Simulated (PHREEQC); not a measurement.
Buffer with polishing slurry liquid

Solution A (0.011 mol NaH2PO4, 0.26 mol NaOH and 0.054 mol NaCl per kg of water) is mixed with solution B (0.017 mol/kgw K2CO3 and 0.26 mol/kgw KNO3) at 25 °C; shares are by mass of water, 1 kg in all. O2 is buffered at 0.21 atm. The system is closed to CO2. Solids allowed: Halite, Nahcolite, Natron. Others were left out.

The series has 11 steps of share of solution B, from 0 to 1.

The numbers come from PHREEQC with the ion-association model, wateq4f.dat.

Problem. Between which two steps does the pH jump most, and from what to what?

Solution. Between share of solution B = 0.9 and 1: from 12.21 to 10.96.

Complexes and solids missing from the database can't appear. H3PO4, which wateq4f.dat lacks, is added to it with the constant of phreeqc.dat.
